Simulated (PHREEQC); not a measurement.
Synthetic water in mg/L, 5 °C, pH 5.97, pe 11: Na 0.00891; K 0.043; Ca 0.0172; Mg 0.00683; Cl 0.0238; S(6) as SO4 0.0198; Alkalinity as HCO3 0.111; Pb 0.00029; Cu(2) 0.000669; F 0.000242; Li 1.04e-05; N(5) as NO3 9.09e-05; Ni 0.000106.

Valence states are taken as typed.

Equilibrium calculation in PHREEQC: ion-association model, wateq4f.dat.

Problem. Give the saturation index SI = log(IAP/K) of Tenorite (CuO), Cerrusite (PbCO3), Cu(OH)2 (Cu(OH)2), Pb(OH)2 (Pb(OH)2), before anything precipitates. Which could form?

Solution. Tenorite -4.48; Cerrusite -5.61; Cu(OH)2 -5.50; Pb(OH)2 -5.82. All of them are undersaturated. (pH 5.97.)

At this temperature some constants are extrapolated from 25 °C, and those without enthalpy data are left unchanged.

A positive SI says that a solid can form, not how fast.
